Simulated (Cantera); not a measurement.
Predominance diagram of Ca at 1200 K against the partial pressures of O₂ and Br₂ (log10, bar). Standard-state values (1 bar) from the NASA 1993 polynomials, evaluated with Cantera. Candidates: Ca(l), CaBr₂(l), CaO(s). Only these pure phases compete in this equilibrium. Not in the tables: oxide halides.

Which phase is stable at these pairs, and which metal-bearing vapour leads over it? (-27.6, -1.6); (-8.5, -4.8); (-25.5, -9.5); (-17, -12.7); (-27.6, -14.2); (-19.1, 0); (-25.5, -6.3)


| log p(O₂) | log p(Br₂) | phase | chief vapour | log p (bar) |
|---|---|---|---|---|
| -27.6 | -1.6 | CaBr₂(l) | CaBr₂ | -4.2 |
| -8.5 | -4.8 | CaBr₂(l) | CaBr₂ | -4.2 |
| -25.5 | -9.5 | CaBr₂(l) | CaBr₂ | -4.2 |
| -17 | -12.7 | CaO(s) | CaBr₂ | -7.0 |
| -27.6 | -14.2 | CaBr₂(l) | CaBr₂ | -4.2 |
| -19.1 | 0 | CaBr₂(l) | CaBr₂ | -4.2 |
| -25.5 | -6.3 | CaBr₂(l) | CaBr₂ | -4.2 |
